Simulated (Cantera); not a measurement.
Charge: 1 mol Ti(OiPr)₄, 25 mol NH₃, 51 mol H₂, equilibrated at 2248 K and 0.000670 bar.

Equilibrium computed with Cantera from the NASA thermochemical tables; the gas is ideal and each condensed phase is pure. Candidate condensed phases: C, C₆H₆, C₇H₈, C₈H₁₈, H₂O, Ti, TiC, TiN, TiO, TiO₂, Ti₂O₃, Ti₃O₅, Ti₄O₇; 139 gas species. The feed counts by its element totals alone. TiC: taken at fixed stoichiometry. Equilibrium is a limit: real reactors are often held back by kinetics, nucleation or transport.

Base state: H₂ 0.643, H 0.228, N₂ 0.0885, CO 0.0298, HCN 0.00837, C₂H₂ (acetylene) 0.00213, HNC 0.000709, CN 0.000115 (mole fractions); condensed: C(graphite) + TiC(s).

Task: What changes in the equilibrium state with this change: temperature from 2248 K to 1250 K?

Result: 
```json
[
 {"species": "H₂", "before": "0.643", "after": "0.865"},
 {"species": "N₂", "before": "0.0885", "after": "0.101"},
 {"species": "CO", "before": "0.0298", "after": "0.0338"},
 {"species": "H", "before": "0.228", "after": "1.74e-5"},
 {"species": "Ti", "before": "8.08e-5", "after": "<1e-9"},
 {"species": "CN", "before": "0.000115", "after": "<1e-9"},
 {"species": "C₂H", "before": "2.97e-5", "after": "<1e-9"},
 {"species": "C(graphite), mol", "before": "5.19", "after": "7.99"},
 {"species": "TiC(s), mol", "before": "0.989", "after": "0.00890"},
 {"species": "TiN(s), mol", "before": "0", "after": "0.991"}
]
```
Mutual solubility and eutectic melting of coexisting phases are not modelled. TiN, TiC: taken at fixed stoichiometry. Condensed phases not in the tables: solid solutions among these carbides, nitrides and lower oxides.

Task: What changes in the equilibrium state with this change: temperature from 2248 K to 2023 K?

Result: 
```tsv
species	before	after
H₂	0.643	0.797
N₂	0.0885	0.0992
H	0.228	0.0655
CO	0.0298	0.0325
Ti	8.08e-5	1.77e-6
C₂H	2.97e-5	1.18e-6
CN	0.000115	9.24e-6
C₂H₂ (acetylene)	0.00213	0.000712
HNC	0.000709	0.000269
HCN	0.00837	0.00453
C(graphite), mol	5.19	6.23
TiC(s), mol	0.989	1.000
```

Task: What changes in the equilibrium state with this change: temperature from 2248 K to 1525 K?

Result: 
```tsv
species	before	after
H₂	0.643	0.860
N₂	0.0885	0.105
CO	0.0298	0.0336
H	0.228	0.000848
Ti	8.08e-5	<1e-9
CN	0.000115	2.02e-9
C₂H	2.97e-5	<1e-9
C₂H₂ (acetylene)	0.00213	1.04e-5
HNC	0.000709	6.90e-6
C(graphite), mol	5.19	6.95
TiC(s), mol	0.989	1.00
```
